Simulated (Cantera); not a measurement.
A Cantera script and what it prints.

```python
import numpy as np
import cantera as ct

gas_names = """
    C CF CF2 CF3 CF4 CH CHF3 CH2 CH2F2 CH3 CH3F CH4 C2 C2F2 C2F4 C2H C2HF C2H2,acetylene C2H2,vinylidene
    C2H3,vinyl C2H4 C2H5 C2H6 C3 C3H3,propargyl C3H4,allene C3H4,propyne C3H4,cyclo- C3H5,allyl
    C3H6,propylene C3H6,cyclo- C3H7,n-propyl C3H7,i-propyl C3H8 C4 C4H2 C4H4,1,3-cyclo- C4H6,butadiene
    C4H6,2-butyne C4H6,cyclo- C4H8,1-butene C4H8,cis2-buten C4H8,tr2-butene C4H8,isobutene C4H8,cyclo-
    C4H9,n-butyl C4H9,i-butyl C4H9,s-butyl C4H9,t-butyl C4H10,isobutane C4H10,n-butane C5 C5H6,1,3cyclo-
    C5H8,cyclo- C5H10,1-pentene C5H10,cyclo- C5H11,pentyl C5H11,t-pentyl C5H12,n-pentane C5H12,i-pentane
    CH3C(CH3)2CH3 C6H2 C6H5,phenyl C6H6 C6H10,cyclo- C6H12,1-hexene C6H12,cyclo- C6H13,n-hexyl
    C7H7,benzyl C7H8 C7H14,1-heptene C7H15,n-heptyl C7H16,n-heptane C8H8,styrene C8H10,ethylbenz
    C8H16,1-octene C8H17,n-octyl C8H18,isooctane C8H18,n-octane C9H19,n-nonyl C10H8,naphthale
    C10H21,n-decyl C12H9,o-bipheny C12H10,bipheny F F2 H HF H2 H2F2 H3F3 H4F4 H5F5 H6F6 H7F7
""".split()
cond_names = """
    C(gr) C6H6(L) C7H8(L) C8H18(L),n-octa
""".split()


def load(file, names, dense=False):
    # The tables refer to 1 bar. Condensed volumes are neglected.
    table = {s.name: s for s in ct.Species.list_from_file(file)}
    out = []
    for n in names:
        d = dict(table[n].input_data)
        d["thermo"] = dict(d["thermo"], **{"reference-pressure": 1e5})
        if dense:
            d["equation-of-state"] = {"model": "constant-volume", "density": "1e6 g/cm^3"}
        out.append(ct.Species.from_dict(d))
    return out


gas = ct.Solution(thermo="ideal-gas", species=load("nasa_gas.yaml", gas_names))
cond = {s.name: ct.Solution(thermo="fixed-stoichiometry", species=[s], name=s.name)
        for s in load("nasa_condensed.yaml", cond_names, dense=True)}
atoms = {
    'CH3F': {'C': 1, 'H': 3, 'F': 1},
    'H2': {'H': 2},
}
top_T = {'C(gr)': 4500}  # K; cautious upper limits of use, not melting points


def equilibrate(T, P, feed):
    n = {}
    for name, mol in feed.items():
        for a, k in atoms[name].items():
            n[a] = n.get(a, 0.0) + k * mol
    gas.TPX = T, P, n
    mass = sum(n.values()) * gas.mean_molecular_weight
    gas.equilibrate("TP")
    valid = [c for c in cond.values() if c.min_temp <= T <= top_T.get(c.name, c.max_temp)]
    mix = ct.Mixture([(gas, mass / gas.mean_molecular_weight)] + [(c, 0.0) for c in valid])
    mix.T, mix.P = T, P
    mix.equilibrate("TP", solver="vcs", rtol=1e-11, max_steps=5000)
    return mix


results = []
feed = {'CH3F': 1, 'H2': 0.31}  # mol
P = 3.8  # Pa
for T in [3148, 3198, 3248, 3298, 3348, 3398, 3448, 3498, 3548]:
    mix = equilibrate(T, P, feed)
    results.append((T, P, feed, dict(zip(mix.species_names, mix.species_moles))))

top = {s: max(r[3][s] / sum(r[3][g] for g in gas_names) for r in results) for s in gas_names}
cols = sorted((s for s in top if top[s] > 0.0001), key=lambda s: -top[s])[:5]
seen = [c for c in cond_names if any(r[3].get(c, 0) > 1e-12 for r in results)]
print("log10 of partial pressures in bar; condensed amounts in mol")
print(f"{'T/K':>10s}" + "".join(f"{s[:9]:>10s}" for s in cols + seen))
for T, P, feed, n in results:
    ng = sum(n[g] for g in gas_names)
    print(f"{T:10.4g}" + "".join(f"{np.log10(max(n[s] / ng * P / 1e5, 1e-99)):10.3f}" for s in cols)
          + "".join(f"{n.get(c, 0):10.4g}" for c in seen))
```

Output:

```
log10 of partial pressures in bar; condensed amounts in mol
       T/K         H         C         F        HF        C2
      3148    -4.610    -5.196    -5.187    -6.473    -6.800
      3198    -4.611    -5.186    -5.182    -6.623    -6.941
      3248    -4.611    -5.181    -5.179    -6.770    -7.083
      3298    -4.611    -5.177    -5.176    -6.914    -7.225
      3348    -4.611    -5.175    -5.175    -7.053    -7.366
      3398    -4.611    -5.174    -5.173    -7.189    -7.503
      3448    -4.611    -5.173    -5.172    -7.321    -7.638
      3498    -4.611    -5.172    -5.172    -7.450    -7.769
      3548    -4.611    -5.171    -5.171    -7.575    -7.897
```

Method: chemical equilibrium by Gibbs-energy minimisation in Cantera with the NASA 1993 tables (ideal gas, pure condensed phases).
